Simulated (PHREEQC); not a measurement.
Synthetic water in mmol/kgw, 10 °C, pH 6.56, pe 8.2: Na 335; K 105; Ca 3.31; Mg 43.8; Cl 496; S(6) 17.9; Alkalinity (meq/kgw) 4.2e-05; Sr 0.21.

Cl is adjusted to close the charge balance.
Valence states are taken as typed.

Model: ion-association model, wateq4f.dat, run in PHREEQC.

```json
[
 {"quantity": "HCO3- (mol/kgw)", "before": "3.19e-7", "after": "1.10e-6"},
 {"quantity": "CO2 (mol/kgw)", "before": "1.57e-7", "after": "1.70e-6"},
 {"quantity": "HSO4- (mol/kgw)", "before": "6.02e-8", "after": "1.90e-7"},
 {"quantity": "MgOH+ (mol/kgw)", "before": "5.25e-8", "after": "1.66e-8"},
 {"quantity": "MgHCO3+ (mol/kgw)", "before": "4.61e-8", "after": "1.59e-7"},
 {"quantity": "NaHCO3 (mol/kgw)", "before": "2.56e-8", "after": "8.80e-8"},
 {"quantity": "SI of Celestite (SrSO4)", "before": "-0.36", "after": "-0.36"},
 {"quantity": "SI of Gypsum (CaSO4:2H2O)", "before": "-1.21", "after": "-1.21"}
]
```

Name the change that produced these shifts.
(A) Alkalinity from 4.2e-05 to 0.000126 mmol/kgw
(B) pH from 6.56 to 6.06 at the same alkalinity
(C) pH from 6.56 to 6.86 at the same alkalinity

B, pH from 6.56 to 6.06 at the same alkalinity

This is a speciation only: nothing precipitates in the calculation. Away from 25 °C the constants follow the database's enthalpies or fits; those with neither stay at their 25 °C values.
